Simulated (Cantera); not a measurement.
What does this Cantera script print?

```python
import numpy as np
import cantera as ct

gas_names = """
    O2 CL2
""".split()
cond_names = """
    Mg(L) MgCL2(L) MgO(s)
""".split()


# ... load() reads the species with a 1 bar reference pressure and builds the phases ...
species = {s.name: s for s in load("nasa_gas.yaml", gas_names) + load("nasa_condensed.yaml", cond_names)}
T = 1400
g = {n: (s.thermo.h(T) - T * s.thermo.s(T)) / (ct.gas_constant * T * np.log(10)) for n, s in species.items()}
valid = cond_names  # the entries whose range holds T


def stable(la, lb):
    # potentials (over RT ln 10) of the two non-metals from log10 p(O2) and log10 p(CL2) in bar
    mu = {}
    mu["O"] = (g["O2"] + la) / 2
    mu["Cl"] = (g["CL2"] + lb) / 2
    cost = {}
    for n in valid:
        c = species[n].composition
        cost[n] = (g[n] - sum(c.get(e, 0) * m for e, m in mu.items())) / c["Mg"]
    return min(cost, key=cost.get)


results = []
for lb in [1, -2.9, -6.8, -10.6, -14.5, -18.4, -22.2, -26.1, -30]:
    row = [stable(la, lb) for la in [-13, -12.4, -11.8, -11.1, -10.5, -9.9, -9.3, -8.7, -8, -7.4, -6.8, -6.2, -5.6, -5, -4.3, -3.7, -3.1, -2.5, -1.9, -1.2, -0.6, 0]]
    results.append(row)
    print(f"{lb:6.1f}  " + " ".join(f"{valid.index(n):x}" for n in row))
print("key: " + ", ".join(f"{i:x} {n}" for i, n in enumerate(valid)))
```

Result:

```
   1.0  1 1 1 1 1 1 1 1 1 1 1 1 1 1 1 1 1 1 1 1 1 1
  -2.9  1 1 1 1 1 1 1 1 1 1 1 2 2 2 2 2 2 2 2 2 2 2
  -6.8  2 2 2 2 2 2 2 2 2 2 2 2 2 2 2 2 2 2 2 2 2 2
 -10.6  2 2 2 2 2 2 2 2 2 2 2 2 2 2 2 2 2 2 2 2 2 2
 -14.5  2 2 2 2 2 2 2 2 2 2 2 2 2 2 2 2 2 2 2 2 2 2
 -18.4  2 2 2 2 2 2 2 2 2 2 2 2 2 2 2 2 2 2 2 2 2 2
 -22.2  2 2 2 2 2 2 2 2 2 2 2 2 2 2 2 2 2 2 2 2 2 2
 -26.1  2 2 2 2 2 2 2 2 2 2 2 2 2 2 2 2 2 2 2 2 2 2
 -30.0  2 2 2 2 2 2 2 2 2 2 2 2 2 2 2 2 2 2 2 2 2 2
key: 0 Mg(L), 1 MgCL2(L), 2 MgO(s)
```

Cantera with NASA thermochemical tables; ideal gases at 1 bar, condensed phases pure. Not in the tables: oxide halides.
